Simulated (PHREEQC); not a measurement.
PHREEQC input (ion-association model, phreeqc.dat):

```
SOLUTION 1
  temp 20
  units mmol/kgw
  pH 7 charge
  P 7.2
  Na 7.2
  K 4
END
```

Output:

```
Initial solution 1.

-----------------------------Solution composition------------------------------

	Elements           Molality       Moles

	K                 4.000e-03   4.000e-03
	Na                7.200e-03   7.200e-03
	P                 7.200e-03   7.200e-03

----------------------------Description of solution----------------------------

                                       pH  =   7.155      Charge balance
                                       pe  =   4.000
    Specific Conductance (µS/cm,  20°C)  = 922
                        Density (g/cm³)  =   0.99906
                               Volume (L)  =   1.00196
                        Activity of water  =   1.000
                 Ionic strength (mol/kgw)  =   1.509e-02
                       Mass of water (kg)  =   1.000e+00
                 Total alkalinity (eq/kg)  =   4.000e-03
                       Temperature (°C)  =  20.00
                  Electrical balance (eq)  =   3.377e-15
 Percent error, 100*(Cat-|An|)/(Cat+|An|)  =   0.00
                               Iterations  =   7
                                  Total H  = 1.110228e+02
                                  Total O  = 5.553502e+01

----------------------------Distribution of species----------------------------

                                               Log       Log       Log    mole V
   Species          Molality    Activity  Molality  Activity     Gamma  cm³/mol

   OH-             1.108e-07   9.770e-08    -6.956    -7.010    -0.054     -4.23
   H+              7.780e-08   7.005e-08    -7.109    -7.155    -0.046      0.00
   H2O             5.551e+01   9.997e-01     1.744    -0.000     0.000     18.05
H(0)          7.282e-26
   H2              3.641e-26   3.654e-26   -25.439   -25.437     0.002     28.61
K             4.000e-03
   K+              3.981e-03   3.514e-03    -2.400    -2.454    -0.054      8.91
   KHPO4-          1.889e-05   1.679e-05    -4.724    -4.775    -0.051     38.59
Na            7.200e-03
   Na+             7.166e-03   6.355e-03    -2.145    -2.197    -0.052     -1.63
   NaHPO4-         3.416e-05   3.037e-05    -4.466    -4.518    -0.051     34.62
   NaOH            6.188e-20   6.209e-20   -19.208   -19.207     0.002     (0)
O(0)          0.000e+00
   O2              0.000e+00   0.000e+00   -43.148   -43.147     0.002     29.98
P             7.200e-03
   HPO4-2          3.947e-03   2.451e-03    -2.404    -2.611    -0.207      7.18
   H2PO4-          3.200e-03   2.845e-03    -2.495    -2.546    -0.051     33.42
   NaHPO4-         3.416e-05   3.037e-05    -4.466    -4.518    -0.051     34.62
   KHPO4-          1.889e-05   1.679e-05    -4.724    -4.775    -0.051     38.59
   PO4-3           4.320e-08   1.425e-08    -7.364    -7.846    -0.482    -22.08
   H3PO4           2.752e-08   2.762e-08    -7.560    -7.559     0.002     47.12

------------------------------Saturation indices-------------------------------

  Phase               SI** log IAP   log K(293 K,   1 atm)

  H2(g)           -22.35    -25.44   -3.09  H2
  H2O(g)           -1.63     -0.00    1.63  H2O
  O2(g)           -40.29    -43.15   -2.85  O2

**For a gas, SI = log10(fugacity). Fugacity = pressure * phi / 1 atm.
  For ideal gases, phi = 1.
```

This is a speciation only: nothing precipitates in the calculation. Rows of some solids may be left out of the saturation table. The pe isn't typed and stays at its default of 4, so the indices of metals, sulfur and redox gases mean little.
